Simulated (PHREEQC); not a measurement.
PHREEQC input (ion-association model, wateq4f.dat):

```
SOLUTION 1
  temp 20
  units mmol/kgw
  pH 7 charge
  F 2.588
  Si 0.098
  N(-3) 0.196
  As(5) 0.064
  S(6) 0.038
END
```

Output (species under 1e-12 mol/kgw left out):

```
Initial solution 1.

-----------------------------Solution composition------------------------------

	Elements           Molality       Moles

	As(5)             6.400e-05   6.400e-05
	F                 2.588e-03   2.588e-03
	N(-3)             1.960e-04   1.960e-04
	S(6)              3.800e-05   3.800e-05
	Si                9.800e-05   9.800e-05

----------------------------Description of solution----------------------------

                                       pH  =   3.008      Charge balance
                                       pe  =   4.000
                        Activity of water  =   1.000
                 Ionic strength (mol/kgw)  =   1.311e-03
                       Mass of water (kg)  =   1.000e+00
                 Total alkalinity (eq/kg)  =  -2.532e-03
                       Temperature (°C)  =  20.00
                  Electrical balance (eq)  =   1.209e-17
 Percent error, 100*(Cat-|An|)/(Cat+|An|)  =   0.00
                               Iterations  =   8
                                  Total H  = 1.110158e+02
                                  Total O  = 5.550677e+01

----------------------------Distribution of species----------------------------

                                               Log       Log       Log    mole V
   Species          Molality    Activity  Molality  Activity     Gamma  cm³/mol

   H+              1.019e-03   9.813e-04    -2.992    -3.008    -0.017      0.00
   OH-             7.204e-12   6.918e-12   -11.142   -11.160    -0.018     (0)
   H2O             5.551e+01   9.999e-01     1.744    -0.000     0.000     18.05
As(5)         6.400e-05
   H2AsO4-         5.428e-05   5.213e-05    -4.265    -4.283    -0.017     (0)
   H3AsO4          9.720e-06   9.723e-06    -5.012    -5.012     0.000     (0)
   HAsO4-2         4.223e-09   3.595e-09    -8.374    -8.444    -0.070     (0)
F             2.588e-03
   HF              1.243e-03   1.243e-03    -2.905    -2.905     0.000     (0)
   F-              9.618e-04   9.237e-04    -3.017    -3.034    -0.018     (0)
   SiF6-2          6.078e-05   5.183e-05    -4.216    -4.285    -0.069     (0)
   H2F2            4.814e-06   4.815e-06    -5.318    -5.317     0.000     (0)
   HF2-            4.401e-06   4.226e-06    -5.356    -5.374    -0.018     (0)
N(-3)         1.960e-04
   NH4+            1.959e-04   1.882e-04    -3.708    -3.725    -0.017     (0)
   NH4SO4-         7.582e-08   7.286e-08    -7.120    -7.138    -0.017     (0)
   NH3             7.630e-11   7.630e-11   -10.117   -10.117     0.000     (0)
S(6)          3.800e-05
   SO4-2           3.524e-05   3.005e-05    -4.453    -4.522    -0.069     (0)
   HSO4-           2.682e-06   2.576e-06    -5.572    -5.589    -0.017     (0)
   NH4SO4-         7.582e-08   7.286e-08    -7.120    -7.138    -0.017     (0)
Si            9.800e-05
   SiF6-2          6.078e-05   5.183e-05    -4.216    -4.285    -0.069     (0)
   H4SiO4          3.722e-05   3.724e-05    -4.429    -4.429     0.000     (0)
   H3SiO4-         4.867e-12   4.675e-12   -11.313   -11.330    -0.017     (0)

------------------------------Saturation indices-------------------------------

  Phase               SI** log IAP   log K(293 K,   1 atm)

  As2O5(cr)       -18.35    -10.02    8.32  As2O5
  Chalcedony       -0.82     -4.43   -3.61  SiO2
  Cristobalite     -0.77     -4.43   -3.66  SiO2
  H2(g)           -14.02    -17.14   -3.13  H2
  H2O(g)           -1.64     -0.00    1.64  H2O
  NH3(g)          -11.99    -10.12    1.87  NH3
  O2(g)           -56.88    -59.73   -2.85  O2
  Quartz           -0.37     -4.43   -4.06  SiO2
  Silicagel        -1.36     -4.43   -3.07  SiO2
  SiO2(a)          -1.68     -4.43   -2.75  SiO2

**For a gas, SI = log10(fugacity). Fugacity = pressure * phi / 1 atm.
  For ideal gases, phi = 1.
```

This is a speciation only: nothing precipitates in the calculation. Complexes and solids missing from the database can't appear. SiF6-2 is the database's only silicon fluoride. Rows of some solids may be left out of the saturation table. The pe isn't typed and stays at its default of 4, so the indices of metals, sulfur and redox gases mean little.
